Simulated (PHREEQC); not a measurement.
Part of a PHREEQC output (ion-association model, phreeqc.dat) (species under 1e-09 mol/kgw left out):

```
Initial solution 1.

-----------------------------Solution composition------------------------------

	Elements           Molality       Moles

	Cl                2.300e-01   2.300e-01
	Li                8.600e-04   8.600e-04
	Mn(2)             6.200e-05   6.200e-05
	S(6)              4.920e-04   4.920e-04

----------------------------Description of solution----------------------------

                                       pH  =   0.740      Charge balance
                                       pe  =   4.000
    Specific Conductance (µS/cm,  25°C)  = 76132
                        Density (g/cm³)  =   1.00120
                               Volume (L)  =   1.00723
                        Activity of water  =   0.992
                 Ionic strength (mol/kgw)  =   2.307e-01
                       Mass of water (kg)  =   1.000e+00
                 Total alkalinity (eq/kg)  =  -2.300e-01
                       Temperature (°C)  =  25.00
                  Electrical balance (eq)  =  -7.261e-17
 Percent error, 100*(Cat-|An|)/(Cat+|An|)  =  -0.00
                               Iterations  =   9
                                  Total H  = 1.112424e+02
                                  Total O  = 5.550818e+01

----------------------------Distribution of species----------------------------

                                               Log       Log       Log    mole V
   Species          Molality    Activity  Molality  Activity     Gamma  cm³/mol

   H+              2.296e-01   1.818e-01    -0.639    -0.740    -0.101      0.00
   H2O             5.551e+01   9.922e-01     1.744    -0.003     0.000     18.07
Cl            2.300e-01
   Cl-             2.300e-01   1.621e-01    -0.638    -0.790    -0.152     18.49
   MnCl+           1.355e-05   9.886e-06    -4.868    -5.005    -0.137     -2.87
   MnCl2           6.635e-07   6.997e-07    -6.178    -6.155     0.023     85.89
   MnCl3-          4.283e-08   3.124e-08    -7.368    -7.505    -0.137     44.35
Li            8.600e-04
   Li+             8.599e-04   6.436e-04    -3.066    -3.191    -0.126     -1.00
   LiSO4-          6.897e-08   5.032e-08    -7.161    -7.298    -0.137     (0)
Mn(2)         6.200e-05
   Mn+2            4.770e-05   1.497e-05    -4.322    -4.825    -0.503    -17.41
   MnCl+           1.355e-05   9.886e-06    -4.868    -5.005    -0.137     -2.87
   MnCl2           6.635e-07   6.997e-07    -6.178    -6.155     0.023     85.89
   MnSO4           4.520e-08   4.767e-08    -7.345    -7.322     0.023     22.54
   MnCl3-          4.283e-08   3.124e-08    -7.368    -7.505    -0.137     44.35
S(6)          4.920e-04
   HSO4-           4.273e-04   3.166e-04    -3.369    -3.499    -0.130     40.68
   SO4-2           6.457e-05   1.791e-05    -4.190    -4.747    -0.557     16.21
   LiSO4-          6.897e-08   5.032e-08    -7.161    -7.298    -0.137     (0)
   MnSO4           4.520e-08   4.767e-08    -7.345    -7.322     0.023     22.54

------------------------------Saturation indices-------------------------------

  Phase               SI** log IAP   log K(298 K,   1 atm)

  H2(g)            -9.53    -12.63   -3.10  H2
  H2O(g)           -1.51     -0.00    1.50  H2O
  Hausmannite     -61.60     -0.57   61.03  Mn3O4
  Manganite       -23.95      1.39   25.34  MnOOH
  O2(g)           -64.23    -67.13   -2.89  O2
  Pyrochroite     -18.55     -3.35   15.20  Mn(OH)2
  Pyrolusite      -35.25      6.13   41.38  MnO2:H2O

**For a gas, SI = log10(fugacity). Fugacity = pressure * phi / 1 atm.
  For ideal gases, phi = 1.
```

### Question
What share of the Mn does its main species hold, and what mean charge does dissolved Mn carry?

### Answer
Mn+2 holds 77 % of the Mn; over all its species the charge per Mn is 1.76.

No solid was allowed to form. Rows of some solids may be left out of the saturation table. The pe isn't typed and stays at its default of 4, so the indices of metals, sulfur and redox gases mean little.
